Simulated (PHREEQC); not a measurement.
30 mol of Celestite (SrSO4) is brought to equilibrium with 1 kg of water, at several temperatures. No CO2 enters from the air. Only these solids could form: Celestite.

Base run: PHREEQC, Pitzer model, pitzer.dat. Each further column changes one thing. The table gives dissolved Sr (mol/kgw).

```csv
T (°C),base,database phreeqc.dat,database wateq4f.dat
10,0.000666,0.000677,___
20.7,0.000625,0.000637,0.000647
26,0.000604,0.000617,0.000641
31.3,0.000583,0.000597,0.000630
42,0.000542,0.000556,___
52.7,0.000501,0.000516,___
58,0.000481,0.000496,0.000545
63.3,0.000462,0.000476,___
74,0.000423,0.000437,0.000482
84.7,0.000386,0.000399,0.000431
90,0.000368,0.000381,0.000403
```

**Question.** Complete the blanks.

**Answer.** 
- 10, database wateq4f.dat: 0.000632
- 42, database wateq4f.dat: 0.000600
- 52.7, database wateq4f.dat: 0.000564
- 63.3, database wateq4f.dat: 0.000526

Away from 25 °C the constants follow the database's enthalpies or fits; those with neither stay at their 25 °C values. pitzer.dat has no redox and few complexes: it carries them in its interaction parameters. phreeqc.dat and wateq4f.dat share most of their constants, so their agreement is no independent check.
